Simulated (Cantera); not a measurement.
Predominance diagram of Fe at 1200 K against the partial pressures of O2 and SO2 (log10, bar). Source: NASA polynomial tables (part measured, part estimated), evaluated in Cantera. Candidates: Fe(γ), FeO(s), FeS(s), Fe2O3(s), Fe3O4(s). Only these pure phases compete in this equilibrium. FeO, FeS: taken at fixed stoichiometry.

```
log p(SO2) \ log p(O2)
        columns: -13, -12, -11, -10, -9, -8, -7, -6, -5, -4, -3, -2, -1, 0, 1
      0  A B C C C C C D D D D D D D D
   -1.2  B C C C C C C D D D D D D D D
   -2.4  B C C C C C C D D D D D D D D
   -3.6  E C C C C C C D D D D D D D D
   -4.8  E C C C C C C D D D D D D D D
     -6  E C C C C C C D D D D D D D D
   -7.2  E C C C C C C D D D D D D D D
   -8.4  E C C C C C C D D D D D D D D
   -9.6  E C C C C C C D D D D D D D D
  -10.8  E C C C C C C D D D D D D D D
    -12  E C C C C C C D D D D D D D D
```

A: out of reach (another gas would pass 10 bar, or a non-metal would condense); B: FeS(s); C: Fe3O4(s); D: Fe2O3(s); E: FeO(s).
